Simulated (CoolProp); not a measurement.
A single-stage vapour-compression cycle with the fluid: evaporating at 224.15 K (dew point), condensing at 267.15 K (bubble point), superheat 2 K, subcooling 0 K, compressor efficiency 0.9, no pressure losses. The same conditions are run with several fluids, on thermodynamics alone (safety and materials aside).

Computed with CoolProp (reference Helmholtz-energy equation of state of each fluid (R1234ze(E): Thol 2016; R125: Lemmon 2005; ethylene: Smukala 2000; hydrogen sulfide: Lemmon 2006; CH2F2 (R32): Tillner-Roth 1997; C2F6 (R116): Lemmon 2006)).

| fluid | cooling COP | pressure ratio | discharge temperature (K) | refrigerating effect (kJ/kg) | volumetric capacity (kJ/m³) |
|---|---|---|---|---|---|
| R1234ze(E) | 3.94 | 7.78 | 280.2 | 159 | 217 |
| R125 | 3.75 | 5.70 | 277.7 | 116 | 746 |
| ethylene | 3.03 | 3.25 | 304.1 | 246 | 4850 |
| hydrogen sulfide | 3.86 | 4.96 | 347.3 | 448 | 1460 |
| CH2F2 (R32) | 3.85 | 5.77 | 331.8 | 310 | 1040 |
| C2F6 (R116) | 2.98 | 4.07 | 270.5 | 55.4 | 1760 |
